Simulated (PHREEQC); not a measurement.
PHREEQC input (ion-association model, phreeqc.dat):

```
SOLUTION 1
  temp 25
  units mol/kgw
  pH 7 charge
  Na 0.096
  F 0.00056
  Li 0.00056
  N(5) 0.001
END
```

Output (species under 1e-12 mol/kgw left out):

```
Initial solution 1.

-----------------------------Solution composition------------------------------

	Elements           Molality       Moles

	F                 5.600e-04   5.600e-04
	Li                5.600e-04   5.600e-04
	N(5)              1.000e-03   1.000e-03
	Na                9.600e-02   9.600e-02

----------------------------Description of solution----------------------------

                                       pH  =  12.857      Charge balance
                                       pe  =   4.000
    Specific Conductance (µS/cm,  25°C)  = 19821
                        Density (g/cm³)  =   1.00136
                               Volume (L)  =   1.00253
                        Activity of water  =   0.997
                 Ionic strength (mol/kgw)  =   9.654e-02
                       Mass of water (kg)  =   1.000e+00
                 Total alkalinity (eq/kg)  =   9.500e-02
                       Temperature (°C)  =  25.00
                  Electrical balance (eq)  =  -1.276e-10
 Percent error, 100*(Cat-|An|)/(Cat+|An|)  =  -0.00
                               Iterations  =   9
                                  Total H  = 1.111074e+02
                                  Total O  = 5.560422e+01

----------------------------Distribution of species----------------------------

                                               Log       Log       Log    mole V
   Species          Molality    Activity  Molality  Activity     Gamma  cm³/mol

   OH-             9.500e-02   7.260e-02    -1.022    -1.139    -0.117     -3.74
   H2O             5.551e+01   9.967e-01     1.744    -0.001     0.000     18.07
F             5.600e-04
   F-              5.424e-04   4.145e-04    -3.266    -3.382    -0.117     -1.05
   NaF             1.762e-05   1.802e-05    -4.754    -4.744     0.010      7.26
Li            5.600e-04
   Li+             5.600e-04   4.466e-04    -3.252    -3.350    -0.098     -1.15
N(5)          1.000e-03
   NO3-            1.000e-03   7.563e-04    -3.000    -3.121    -0.121     29.76
Na            9.600e-02
   Na+             9.598e-02   7.555e-02    -1.018    -1.122    -0.104     -1.10
   NaF             1.762e-05   1.802e-05    -4.754    -4.744     0.010      7.26

------------------------------Saturation indices-------------------------------

  Phase               SI** log IAP   log K(298 K,   1 atm)

  H2(g)           -33.76    -36.86   -3.10  H2
  H2O(g)           -1.50     -0.00    1.50  H2O
  O2(g)           -15.76    -18.65   -2.89  O2

**For a gas, SI = log10(fugacity). Fugacity = pressure * phi / 1 atm.
  For ideal gases, phi = 1.
```

This is a speciation only: nothing precipitates in the calculation. Complexes and solids missing from the database can't appear. Rows of some solids may be left out of the saturation table. The pe isn't typed and stays at its default of 4, so the indices of metals, sulfur and redox gases mean little.
